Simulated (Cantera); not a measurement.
Source: NASA polynomial tables (part measured, part estimated), evaluated in Cantera. Values are per mole of reaction as written; species without (g) are pure solids or liquids, kept so even where they would boil at 1 bar.

Q: Between 573 and 1023 K, where is each reaction favourable under standard conditions?
- 2 Cu₂O + H₂O₂(g) = 2 H(g) + 4 CuO
- 2 OH(g) + Cu = Cu(OH)₂
- Cu₂O = CuO + Cu

A: 
- 2 Cu₂O + H₂O₂(g) = 2 H(g) + 4 CuO: ΔG° is 296 kJ at 573 K and 285 kJ at 1023 K; it stays positive (K < 1). ΔH° is 321 kJ and ΔS° 35 J/K at 1023 K.
- 2 OH(g) + Cu = Cu(OH)₂: ΔG° is -363 kJ at 573 K and -240 kJ at 1023 K; it stays negative (K > 1). ΔH° is -512 kJ and ΔS° -266 J/K at 1023 K.
- Cu₂O = CuO + Cu: ΔG° is 24 kJ at 573 K and 29 kJ at 1023 K; it stays positive (K < 1). ΔH° is 17 kJ and ΔS° -12 J/K at 1023 K.
